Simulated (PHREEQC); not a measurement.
PHREEQC input (ion-association model, phreeqc.dat):

```
SOLUTION 1
  temp 25
  units mol/kgw
  pH 7 charge
  Cl 0.344
  Mg 0.022
  C(4) 0.0083
  Na 0.3
END
```

Output (species under 1e-08 mol/kgw left out):

```
Initial solution 1.

-----------------------------Solution composition------------------------------

	Elements           Molality       Moles

	C(4)              8.300e-03   8.300e-03
	Cl                3.440e-01   3.440e-01
	Mg                2.200e-02   2.200e-02
	Na                3.000e-01   3.000e-01

----------------------------Description of solution----------------------------

                                       pH  =   4.151      Charge balance
                                       pe  =   4.000
    Specific Conductance (µS/cm,  25°C)  = 31797
                        Density (g/cm³)  =   1.01093
                               Volume (L)  =   1.00897
                        Activity of water  =   0.989
                 Ionic strength (mol/kgw)  =   3.661e-01
                       Mass of water (kg)  =   1.000e+00
                 Total alkalinity (eq/kg)  =   4.723e-17
                       Total CO2 (mol/kg)  =   8.300e-03
                       Temperature (°C)  =  25.00
                  Electrical balance (eq)  =  -6.979e-17
 Percent error, 100*(Cat-|An|)/(Cat+|An|)  =  -0.00
                               Iterations  =   9
                                  Total H  = 1.110126e+02
                                  Total O  = 5.552291e+01

----------------------------Distribution of species----------------------------

                                               Log       Log       Log    mole V
   Species          Molality    Activity  Molality  Activity     Gamma  cm³/mol

   H+              9.106e-05   7.058e-05    -4.041    -4.151    -0.111      0.00
   H2O             5.551e+01   9.885e-01     1.744    -0.005     0.000     18.07
C(4)          8.300e-03
   CO2             8.206e-03   8.928e-03    -2.086    -2.049     0.037     34.43
   HCO3-           7.835e-05   5.561e-05    -4.106    -4.255    -0.149     26.07
   MgHCO3+         6.473e-06   4.357e-06    -5.189    -5.361    -0.172      5.77
   NaHCO3          6.242e-06   6.791e-06    -5.205    -5.168     0.037      1.80
   (CO2)2          1.345e-06   1.463e-06    -5.871    -5.835     0.037     68.87
Cl            3.440e-01
   Cl-             3.440e-01   2.310e-01    -0.463    -0.636    -0.173     18.60
Mg            2.200e-02
   Mg+2            2.199e-02   6.696e-03    -1.658    -2.174    -0.516    -20.70
   MgHCO3+         6.473e-06   4.357e-06    -5.189    -5.361    -0.172      5.77
Na            3.000e-01
   Na+             3.000e-01   2.171e-01    -0.523    -0.663    -0.140     -0.75
   NaHCO3          6.242e-06   6.791e-06    -5.205    -5.168     0.037      1.80

------------------------------Saturation indices-------------------------------

  Phase               SI** log IAP   log K(298 K,   1 atm)

  CO2(g)           -0.58     -2.05   -1.47  CO2
  H2(g)           -16.35    -19.45   -3.10  H2
  H2O(g)           -1.51     -0.01    1.50  H2O
  Halite           -2.87     -1.30    1.57  NaCl
  O2(g)           -50.59    -53.48   -2.89  O2

**For a gas, SI = log10(fugacity). Fugacity = pressure * phi / 1 atm.
  For ideal gases, phi = 1.
```

Precipitation was switched off in this run. Rows of some solids may be left out of the saturation table. The pe isn't typed and stays at its default of 4, so the indices of metals, sulfur and redox gases mean little.
